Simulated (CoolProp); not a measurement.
A single-stage vapour-compression cycle with the fluid: evaporating at 225.15 K (dew point), condensing at 282.15 K (bubble point), superheat 8 K, subcooling 0 K, compressor efficiency 0.6, no pressure losses. The same conditions are run with several fluids, on thermodynamics alone (safety and materials aside).

The numbers come from the reference Helmholtz-energy equation of state of each fluid (R1234yf: Lemmon 2022; vinyl chloride: Thol 2022; propane: Lemmon 2009; R22: Kamei 1995; C3F8 (R218): Lemmon 2006; n-butane: Bücker 2006) in CoolProp.

```
fluid           cooling COP  pressure ratio  discharge temperature (K)  refrigerating effect (kJ/kg)  volumetric capacity (kJ/m³)
--------------  -----------  --------------  -------------------------  ----------------------------  ---------------------------
R1234yf                   …            10.2                      321.2                           125                          312
vinyl chloride         1.92            12.3                      411.3                           304                          191
propane                1.86            7.98                      341.6                             …                          558
R22                    1.86               …                      383.4                             …                          583
C3F8 (R218)            1.50            9.28                      292.3                             …                          335
n-butane               1.92               …                      333.9                             …                            …
```

Q: Some entries are withheld; supply them.

A: 
- R1234yf, cooling COP: 1.79
- propane, refrigerating effect (kJ/kg): 307
- R22, pressure ratio: 9.25
- R22, refrigerating effect (kJ/kg): 178
- C3F8 (R218), refrigerating effect (kJ/kg): 56.5
- n-butane, pressure ratio: 13.4
- n-butane, refrigerating effect (kJ/kg): 309
- n-butane, volumetric capacity (kJ/m³): 99.4
